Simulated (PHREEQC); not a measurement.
Model water analysis in mg/L, 20 °C, pH 3.28, pe 10.1: Na 46.8; K 2.45e-06; Ca 66.9; Mg 25.3; Cl 35.2; S(6) as SO4 246; Ba 0.893; O(0) (dissolved oxygen) 0.238.

Valence states are taken as typed.

Model: ion-association model, phreeqc.dat, run in PHREEQC.

Problem. The ionic strength comes out as 0.0106 mol/kgw. What activity coefficients do Ba+2, Na+, Mg+2, H+, SO4-2 get?

Solution. Ba+2 0.66, Na+ 0.90, Mg+2 0.67, H+ 0.91, SO4-2 0.66.

Precipitation was switched off in this run. Saturation is exceeded, for instance for Barite; the values hold only as long as no solid forms. Species that the database lacks are ignored.
